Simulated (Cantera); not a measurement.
Standard-state values (1 bar) from the NASA 1993 polynomials, evaluated with Cantera. Values are per mole of reaction as written; species without (g) are pure solids or liquids, kept so even where they would boil at 1 bar.

Task: Between 1700 and 2050 K, where is each reaction favourable under standard conditions?
- 2 K₂SO₄ + 2 N₂(g) = S₂(g) + 4 K(g) + 4 NO₂(g)

Result: 
- 2 K₂SO₄ + 2 N₂(g) = S₂(g) + 4 K(g) + 4 NO₂(g): ΔG° is 1822 kJ at 1700 K and 1534 kJ at 2050 K; it stays positive (K < 1). ΔH° is 3200 kJ and ΔS° 813 J/K at 2050 K.
